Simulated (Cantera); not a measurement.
Charge: 1 mol Si3N4, a varied amount of CO2, 3.4 mol H2, equilibrated at 1 atm.

Method: chemical equilibrium by Gibbs-energy minimisation in Cantera with the NASA 1993 tables (ideal gas, pure condensed phases). Candidate condensed phases: C, C6H6, C7H8, C8H18, H2O, Si, SiC, SiO2, Si2N2O, Si3N4; 151 gas species. Mutual solubility and eutectic melting of coexisting phases are not modelled. The tables hold silica as quartz up to 1696 K and as liquid above; real silica turns to tridymite and cristobalite and melts near 1996 K. Equilibrium is a limit: real reactors are often held back by kinetics, nucleation or transport.

Problem. What condenses at these points (T in K, n(CO2) in mol): (1025, 0.19); (1375, 0.16); (1175, 0.76); (1175, 0.23); (1025, 1.1); (1425, 0.76); (1075, 0.38)?

Solution. 
```tsv
T (K)	n(CO2) in mol	condensed phases	Si condensed (%)
1025	0.19	Si2N2O + Si3N4	100.0
1375	0.16	C + Si2N2O + Si3N4	100.0
1175	0.76	C + SiO2 + Si2N2O	100.0
1175	0.23	C + Si2N2O + Si3N4	100.0
1025	1.1	C + SiO2 + Si2N2O	100.0
1425	0.76	C + Si2N2O	100.0
1075	0.38	C + Si2N2O + Si3N4	100.0
```
